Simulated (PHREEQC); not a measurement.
Solution (92 °C): 0.011 mol CsF, 0.024 mol HI and 0.0047 mol H2SO4 per kg of water. Closed to the air; pH follows from the charge balance.

Model: ion-association model, wateq4f.dat, run in PHREEQC.

Each row changes one thing in this solution. This is a speciation only: nothing precipitates in the calculation.

```
case                                      pH  ionic strength (mol/kgw)  HF (mol/kgw)  HSO4- (mol/kgw)  SO4-2 (mol/kgw)  F- (mol/kgw)
--------------------------------------  ----  ------------------------  ------------  ---------------  ---------------  ------------
as made                                 1.80                    0.0304        0.0108          0.00394         0.000755      0.000144
0.04 mol/kgw HF added                   1.78                    0.0309        0.0492          0.00396         0.000738      0.000639
temperature from 92 to 50 °C            1.77                    0.0324        0.0104          0.00302          0.00168      0.000308
temperature from 92 to 20 °C            1.75                    0.0340       0.00987          0.00230          0.00240      0.000483
diluted 2-fold with water               2.07                    0.0156       0.00536          0.00178         0.000567      0.000128
HI replaced by KI at the same molality  3.22                (withheld)       0.00793         0.000642          0.00342    (withheld)
```

Question: Complete the blanks.

Answer: 
- HI replaced by KI at the same molality, ionic strength (mol/kgw): 0.0385
- HI replaced by KI at the same molality, F- (mol/kgw): 0.00286

Species that the database lacks are ignored. Constants without temperature data keep their 25 °C values here.
